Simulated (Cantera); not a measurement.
**Dilute partial oxidation**

An isothermal, constant-pressure homogeneous reactor starts with C₂H₄ : O₂ : N₂ = 0.025 : 0.052 : 1 (molar parts), equivalence ratio 1.4, at 900 K and 7500 Torr.

Detailed kinetics in Cantera: GRI-Mech 3.0 (53 species, 325 reactions). GRI-Mech 3.0 was tuned for natural gas; its chemistry of ethylene as a main component is partial and can be far from experiment. Below about 1000 K GRI-Mech 3.0 lacks low-temperature oxidation paths. The temperature is held fixed by assumption; the heat of reaction is taken as removed at once.

| t (s) | x C₂H₄ | x O₂ | x N₂O | x H | x O | x CH₃ |
|---|---|---|---|---|---|---|
| 0.000300 | 0.0232 | 0.0483 | <1e-12 | <1e-12 | <1e-12 | <1e-12 |
| 0.00110 | 0.0232 | 0.0483 | <1e-12 | <1e-12 | <1e-12 | <1e-12 |
| 0.00405 | 0.0232 | 0.0483 | <1e-12 | <1e-12 | <1e-12 | <1e-12 |
| 0.0149 | 0.0232 | 0.0483 | <1e-12 | <1e-12 | <1e-12 | <1e-12 |
| 0.0548 | 0.0232 | 0.0483 | <1e-12 | <1e-12 | <1e-12 | <1e-12 |
| 0.201 | 0.0232 | 0.0483 | <1e-12 | <1e-12 | <1e-12 | <1e-12 |
| 0.740 | 0.0232 | 0.0483 | <1e-12 | <1e-12 | <1e-12 | <1e-12 |
| 2.72 | 0.0232 | 0.0483 | <1e-12 | <1e-12 | <1e-12 | <1e-12 |
| 10.0 | 0.00138 | 5.94e-7 | 5.54e-9 | 6.34e-11 | <1e-12 | 1.32e-9 |
x: mole fraction; the columns are a selection and need not sum to one.

Equilibrium at this temperature and pressure: C₂H₄ 3.54e-10, O₂ <1e-12, N₂O <1e-12, H 5.73e-12, O <1e-12, CH₃ 2.85e-12 (gas phase only).
